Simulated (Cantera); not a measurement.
Cantera run:

```python
import numpy as np
import cantera as ct

gas_names = """
    N Ca NH3
""".split()
cond_names = """
    NH4CL(a) NH4CL(b) CaCL2(s) CaCL2(L)
""".split()


# ... load() reads the species with a 1 bar reference pressure and builds the phases ...
species = {s.name: s for s in load("nasa_gas.yaml", gas_names) + load("nasa_condensed.yaml", cond_names)}
# Each term lists the table entries of one substance; the one whose range holds T is used.
reactions = {
    '2 N(g) + 3 Ca(g) + 6 NH4Cl = 8 NH3(g) + 3 CaCl2':
        [(-2, ['N']), (-3, ['Ca']), (-6, ['NH4CL(a)', 'NH4CL(b)']), (8, ['NH3']), (3, ['CaCL2(s)', 'CaCL2(L)'])],
}


def pick(names, T):
    return next(species[n] for n in names if species[n].thermo.min_temp <= T <= species[n].thermo.max_temp)


results = []
for label, terms in reactions.items():
    print(label)
    print("     T/K   dH/kJ  dS/(J/K)   dG/kJ   log10 K")
    for T in [373, 398, 423, 448, 473, 498, 523, 548, 573]:
        used = [(nu, pick(names, T)) for nu, names in terms]
        dH = sum(nu * s.thermo.h(T) for nu, s in used) / 1e6
        dS = sum(nu * s.thermo.s(T) for nu, s in used) / 1e3
        dG = dH - T * dS / 1e3
        logK = -dG * 1e6 / (ct.gas_constant * T * np.log(10))
        results.append((label, T, dH, dS, dG, logK, [s.name for _, s in used]))
        print(f"{T:8g} {dH:8.1f} {dS:8.1f} {dG:8.1f} {logK:8.2f}")
```

Result:

```
2 N(g) + 3 Ca(g) + 6 NH4Cl = 8 NH3(g) + 3 CaCl2
     T/K   dH/kJ  dS/(J/K)   dG/kJ   log10 K
     373  -2357.2    482.8  -2537.2   355.31
     398  -2361.6    471.3  -2549.2   334.55
     423  -2366.4    459.5  -2560.8   316.22
     448  -2371.6    447.5  -2572.1   299.89
     473  -2398.6    388.8  -2582.4   285.18
     498  -2400.4    384.9  -2592.1   271.88
     523  -2402.5    380.8  -2601.7   259.84
     548  -2404.9    376.5  -2611.2   248.89
     573  -2407.4    371.9  -2620.5   238.88
```

Source: NASA polynomial tables (part measured, part estimated), evaluated in Cantera. Condensed species are held in their standard states even where they would react or evaporate.
